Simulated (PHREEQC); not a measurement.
A PHREEQC input (ion-association model, phreeqc.dat):

```
SOLUTION 1
  temp 76
  units percent
  pH 6.23
  pe 0.6
  Na 4030
  K 80
  Ca 7.55
  Mg 475
  Cl 4600
  S(6) 3960 as SO4
  Alkalinity 0.00584 as HCO3
  Sr 2.65
  Br 314
END
USE solution 1
EQUILIBRIUM_PHASES 1
  Celestite 0 0
  Quartz 0 0.5
  CO2(g) -2 10
END
```

It stops with these messages:

```
ERROR: Calculations terminating due to input errors.
```

The fault: a unit that the program doesn't know. The line should read `units mg/kgw` where the input has `units percent`. With the mend the run ends at pH 5.32 and ionic strength 0.221 mol/kgw.
